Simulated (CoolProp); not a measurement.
CF3OCH3 (HFE-143m) along the isobar 7200 kPa: Z from the reference equation and from simpler models built on Tc = 104.8 °C, pc = 3645 kPa, ω = 0.289; each cubic takes its own stable root.

The numbers come from the reference Helmholtz-energy equation of state, Akasaka 2012 in CoolProp.

```json
[
 {"T (°C)": "10.25", "phase": "liquid", "reference": "0.2619", "van der Waals": "0.4490", "Redlich-Kwong": "0.3202", "Soave-Redlich-Kwong": "0.3086", "Peng-Robinson": "0.2735"},
 {"T (°C)": "23.95", "phase": "liquid", "reference": "0.2583", "van der Waals": "0.4393", "Redlich-Kwong": "0.3166", "Soave-Redlich-Kwong": "0.3050", "Peng-Robinson": "0.2703"},
 {"T (°C)": "37.55", "phase": "liquid", "reference": "0.2561", "van der Waals": "0.4316", "Redlich-Kwong": "0.3150", "Soave-Redlich-Kwong": "0.3036", "Peng-Robinson": "0.2691"},
 {"T (°C)": "51.25", "phase": "liquid", "reference": "0.2554", "van der Waals": "0.4258", "Redlich-Kwong": "0.3154", "Soave-Redlich-Kwong": "0.3045", "Peng-Robinson": "0.2701"},
 {"T (°C)": "64.95", "phase": "liquid", "reference": "0.2565", "van der Waals": "0.4221", "Redlich-Kwong": "0.3182", "Soave-Redlich-Kwong": "0.3082", "Peng-Robinson": "0.2738"},
 {"T (°C)": "78.55", "phase": "liquid", "reference": "0.2601", "van der Waals": "0.4207", "Redlich-Kwong": "0.3238", "Soave-Redlich-Kwong": "0.3156", "Peng-Robinson": "0.2811"},
 {"T (°C)": "92.25", "phase": "liquid", "reference": "0.2670", "van der Waals": "0.4217", "Redlich-Kwong": "0.3331", "Soave-Redlich-Kwong": "0.3281", "Peng-Robinson": "0.2934"},
 {"T (°C)": "105.85", "phase": "supercritical", "reference": "0.2791", "van der Waals": "0.4256", "Redlich-Kwong": "0.3473", "Soave-Redlich-Kwong": "0.3479", "Peng-Robinson": "0.3132"},
 {"T (°C)": "119.55", "phase": "supercritical", "reference": "0.3010", "van der Waals": "0.4333", "Redlich-Kwong": "0.3689", "Soave-Redlich-Kwong": "0.3800", "Peng-Robinson": "0.3455"},
 {"T (°C)": "133.15", "phase": "supercritical", "reference": "0.3426", "van der Waals": "0.4456", "Redlich-Kwong": "0.4007", "Soave-Redlich-Kwong": "0.4305", "Peng-Robinson": "0.3968"},
 {"T (°C)": "146.85", "phase": "supercritical", "reference": "0.4147", "van der Waals": "0.4644", "Redlich-Kwong": "0.4465", "Soave-Redlich-Kwong": "0.5016", "Peng-Robinson": "0.4682"}
]
```
